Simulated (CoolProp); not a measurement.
Model: reference Helmholtz-energy equation of state, Akasaka 2012, in CoolProp.

Question: Give the vapour pressure (bar), liquid cp (kJ/(kg K)), vapour Z of saturated CF3OCH3 (HFE-143m) at 314.6, 326.9, 335.1 K.

Answer: 
```csv
T (K),p (bar),liquid cp (kJ/(kg K)),vapour Z
314.6,9.05,1.55,0.790
326.9,12.3,1.63,0.741
335.1,14.9,1.71,0.704
```
